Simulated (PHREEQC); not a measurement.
Part of a PHREEQC output (ion-association model, wateq4f.dat) (species under 1e-09 mol/kgw left out):

```
Initial solution 1.

-----------------------------Solution composition------------------------------

	Elements           Molality       Moles

	Cl                7.500e-01   7.500e-01
	Fe(3)             2.500e-01   2.500e-01
	N(-3)             2.700e-04   2.700e-04
	Na                1.100e-02   1.100e-02
	Se(4)             5.500e-03   5.500e-03

----------------------------Description of solution----------------------------

                                       pH  =   1.986      Charge balance
                                       pe  =   4.000
                        Activity of water  =   0.987
                 Ionic strength (mol/kgw)  =   8.157e-01
                       Mass of water (kg)  =   1.000e+00
                 Total alkalinity (eq/kg)  =  -4.997e-01
                       Temperature (°C)  =  25.00
                  Electrical balance (eq)  =   1.168e-10
 Percent error, 100*(Cat-|An|)/(Cat+|An|)  =   0.00
                               Iterations  =  10
                                  Total H  = 1.110610e+02
                                  Total O  = 5.554658e+01

----------------------------Distribution of species----------------------------

                                               Log       Log       Log    mole V
   Species          Molality    Activity  Molality  Activity     Gamma  cm³/mol

   H+              1.377e-02   1.032e-02    -1.861    -1.986    -0.126      0.00
   H2O             5.551e+01   9.867e-01     1.744    -0.006     0.000     18.07
Cl            7.500e-01
   Cl-             5.109e-01   3.123e-01    -0.292    -0.505    -0.214     (0)
   FeCl+2          1.422e-01   2.575e-02    -0.847    -1.589    -0.742     (0)
   FeCl2+          4.706e-02   3.593e-02    -1.327    -1.445    -0.117     (0)
   FeCl3           9.300e-04   1.122e-03    -3.032    -2.950     0.082     (0)
Fe(3)         2.500e-01
   FeCl+2          1.422e-01   2.575e-02    -0.847    -1.589    -0.742     (0)
   FeCl2+          4.706e-02   3.593e-02    -1.327    -1.445    -0.117     (0)
   Fe+3            3.679e-02   2.730e-03    -1.434    -2.564    -1.130     (0)
   FeOH+2          9.306e-03   1.686e-03    -2.031    -2.773    -0.742     (0)
   Fe2(OH)2+4      5.745e-03   7.650e-05    -2.241    -4.116    -1.876     (0)
   FeCl3           9.300e-04   1.122e-03    -3.032    -2.950     0.082     (0)
   Fe3(OH)4+5      7.274e-04   8.533e-07    -3.138    -6.069    -2.931     (0)
   Fe(OH)2+        8.025e-05   5.339e-05    -4.096    -4.273    -0.177     (0)
N(-3)         2.700e-04
   NH4+            2.700e-04   2.061e-04    -3.569    -3.686    -0.117     (0)
Na            1.100e-02
   Na+             1.100e-02   7.797e-03    -1.959    -2.108    -0.149     (0)
Se(4)         5.500e-03
   H2SeO3          4.322e-03   5.216e-03    -2.364    -2.283     0.082     (0)
   HSeO3-          1.178e-03   8.990e-04    -2.929    -3.046    -0.117     (0)

------------------------------Saturation indices-------------------------------

  Phase               SI** log IAP   log K(298 K,   1 atm)

  Fe(OH)2.7Cl.3     5.67      2.63   -3.04  Fe(OH)2.7Cl0.3
  Fe(OH)3(a)       -1.51      3.38    4.89  Fe(OH)3
  Fe2(SeO3)3        1.62    -33.81  -35.43  Fe2(SeO3)3
  Goethite          4.38      3.38   -1.00  FeOOH
  H2(g)           -11.97    -15.12   -3.15  H2
  H2O(g)           -1.52     -0.01    1.51  H2O
  Halite           -4.20     -2.61    1.58  NaCl
  Hematite         10.78      6.77   -4.01  Fe2O3
  Maghemite         0.39      6.77    6.39  Fe2O3
  NH3(g)          -12.71    -10.94    1.77  NH3
  O2(g)           -59.25    -62.15   -2.89  O2
  SeO2             -5.15    -13.53   -8.38  SeO2

**For a gas, SI = log10(fugacity). Fugacity = pressure * phi / 1 atm.
  For ideal gases, phi = 1.
```

Q: What share of the Fe does its main species hold, and what mean charge does dissolved Fe carry?

A: FeCl+2 holds 57 % of the Fe; over all its species the charge per Fe is 1.95.

This is a speciation only: nothing precipitates in the calculation. The solution is supersaturated, for example in Fe2(SeO3)3, Hematite (slow to form), so a real one may precipitate; this is no full list. Ionic strength above about 0.7 mol/kgw puts this run outside the model's range. Rows of some solids may be left out of the saturation table. The pe isn't typed and stays at its default of 4, so the indices of metals, sulfur and redox gases mean little.
